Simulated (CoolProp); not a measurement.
The fluid at 515.12 K and 1.73 MPa is throttled through a valve to 0.99 MPa with no heat exchange. The same conditions are run with several fluids, on thermodynamics alone (safety and materials aside).

Values from CoolProp's reference Helmholtz-energy equation of state of each fluid (dimethyl carbonate: Zhou 2011; methanol: de Reuck 1993; acetone: Lemmon 2006; cyclopentane: Gedanitz 2015).

```csv
fluid,temperature change (K),final density (kg/m³)
dimethyl carbonate,-7.7,23.5
methanol,-8.9,7.87
acetone,-9.1,15.0
cyclopentane,-6.0,17.9
```
